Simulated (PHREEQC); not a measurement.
Part of a PHREEQC output (ion-association model, wateq4f.dat) (species under 1e-09 mol/kgw left out):

```
Initial solution 1.

-----------------------------Solution composition------------------------------

	Elements           Molality       Moles

	B                 4.800e-02   4.800e-02
	Cu(2)             3.000e-03   3.000e-03
	F                 1.920e-01   1.920e-01
	S(6)              3.000e-03   3.000e-03

----------------------------Description of solution----------------------------

                                       pH  =   1.454      Charge balance
                                       pe  =   4.000
                        Activity of water  =   0.998
                 Ionic strength (mol/kgw)  =   5.090e-02
                       Mass of water (kg)  =   1.000e+00
                 Total alkalinity (eq/kg)  =  -1.920e-01
                       Temperature (°C)  =  59.00
                  Electrical balance (eq)  =   1.088e-14
 Percent error, 100*(Cat-|An|)/(Cat+|An|)  =   0.00
                               Iterations  =  11
                                  Total H  = 1.110910e+02
                                  Total O  = 5.553349e+01

----------------------------Distribution of species----------------------------

                                               Log       Log       Log    mole V
   Species          Molality    Activity  Molality  Activity     Gamma  cm³/mol

   H+              4.161e-02   3.515e-02    -1.381    -1.454    -0.073      0.00
   H2O             5.551e+01   9.980e-01     1.744    -0.001     0.000     18.31
B             4.800e-02
   BF4-            4.171e-02   3.287e-02    -1.380    -1.483    -0.103     (0)
   H3BO3           4.296e-03   4.346e-03    -2.367    -2.362     0.005     (0)
   BF3OH-          1.609e-03   1.268e-03    -2.793    -2.897    -0.103     (0)
   BF2(OH)2-       3.874e-04   3.053e-04    -3.412    -3.515    -0.103     (0)
   BF(OH)3-        5.683e-07   4.479e-07    -6.245    -6.349    -0.103     (0)
Cu(2)         3.000e-03
   Cu+2            2.911e-03   1.335e-03    -2.536    -2.874    -0.338     (0)
   CuSO4           8.117e-05   8.213e-05    -4.091    -4.086     0.005     (0)
   CuF+            7.471e-06   6.045e-06    -5.127    -5.219    -0.092     (0)
F             1.920e-01
   BF4-            4.171e-02   3.287e-02    -1.380    -1.483    -0.103     (0)
   HF              1.878e-02   1.900e-02    -1.726    -1.721     0.005     (0)
   BF3OH-          1.609e-03   1.268e-03    -2.793    -2.897    -0.103     (0)
   BF2(OH)2-       3.874e-04   3.053e-04    -3.412    -3.515    -0.103     (0)
   H2F2            2.530e-04   2.560e-04    -3.597    -3.592     0.005     (0)
   F-              2.352e-04   1.880e-04    -3.629    -3.726    -0.097     (0)
   HF2-            1.963e-05   1.569e-05    -4.707    -4.804    -0.097     (0)
   CuF+            7.471e-06   6.045e-06    -5.127    -5.219    -0.092     (0)
   BF(OH)3-        5.683e-07   4.479e-07    -6.245    -6.349    -0.103     (0)
S(6)          3.000e-03
   HSO4-           2.361e-03   1.911e-03    -2.627    -2.719    -0.092     (0)
   SO4-2           5.576e-04   2.440e-04    -3.254    -3.613    -0.359     (0)
   CuSO4           8.117e-05   8.213e-05    -4.091    -4.086     0.005     (0)

------------------------------Saturation indices-------------------------------

  Phase               SI** log IAP   log K(332 K,   1 atm)

  Antlerite       -14.71     -6.42    8.29  Cu3(OH)4SO4
  Brochantite     -21.73     -6.39   15.34  Cu4(OH)6SO4
  Chalcanthite     -3.96     -6.49   -2.53  CuSO4:5H2O
  Cu(OH)2          -7.46      0.03    7.50  Cu(OH)2
  CuF2             -8.71    -10.33   -1.62  CuF2
  CuF2:2H2O        -5.50    -10.33   -4.82  CuF2:2H2O
  CuOCuSO4        -15.31     -6.45    8.86  CuO:CuSO4
  CuSO4            -8.14     -6.49    1.65  CuSO4
  H2(g)           -10.91    -14.19   -3.28  H2
  H2O(g)           -0.72     -0.00    0.72  H2O
  Langite         -20.21     -6.39   13.82  Cu4(OH)6SO4:H2O
  O2(g)           -51.09    -54.15   -3.06  O2
  Tenorite         -6.44      0.03    6.48  CuO

**For a gas, SI = log10(fugacity). Fugacity = pressure * phi / 1 atm.
  For ideal gases, phi = 1.
```

### Question
What share of the S does its main species hold, and what mean charge does dissolved S carry?

### Answer
HSO4- holds 79 % of the S; over all its species the charge per S is -1.16.

This is a speciation only: nothing precipitates in the calculation. Complexes and solids missing from the database can't appear. Away from 25 °C the constants follow the database's enthalpies or fits; those with neither stay at their 25 °C values. Real BF4- forms and hydrolyses slowly; the run takes it at equilibrium. Rows of some solids may be left out of the saturation table. The pe isn't typed and stays at its default of 4, so the indices of metals, sulfur and redox gases mean little. Solids whose constants lack an enthalpy keep their 25 °C log K in the table.
